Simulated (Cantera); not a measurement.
Feed: 1 mol SiC, 0.44 mol CO2, 360 mol N2, held at 1948.15 K and 0.00135 Torr.

These are equilibrium values from Cantera (NASA tables, ideal gas, pure condensed phases), not measurements of a reactor. Candidate condensed phases: C, Si, SiC, SiO2, Si2N2O, Si3N4; 34 gas species. Kinetics and transport are ignored.

Base state: N2 0.995, Si 0.00267, CO 0.00243, CN 0.000209, SiC2 8.64e-5 (mole fractions); condensed: C(graphite).

**Question.** What changes in the equilibrium state with this change: temperature from 1948.15 K to 2173.15 K?

**Answer.** 
```json
[
 {"species": "N2", "before": "0.995", "after": "0.993"},
 {"species": "Si", "before": "0.00267", "after": "0.00273"},
 {"species": "CO", "before": "0.00243", "after": "0.00243"},
 {"species": "CN", "before": "0.000209", "after": "0.00118"},
 {"species": "C", "before": "5.37e-6", "after": "0.000185"},
 {"species": "C3", "before": "4.15e-6", "after": "3.40e-5"},
 {"species": "SiC2", "before": "8.64e-5", "after": "2.95e-5"},
 {"species": "C(graphite), mol", "before": "0.414", "after": "0"}
]
```
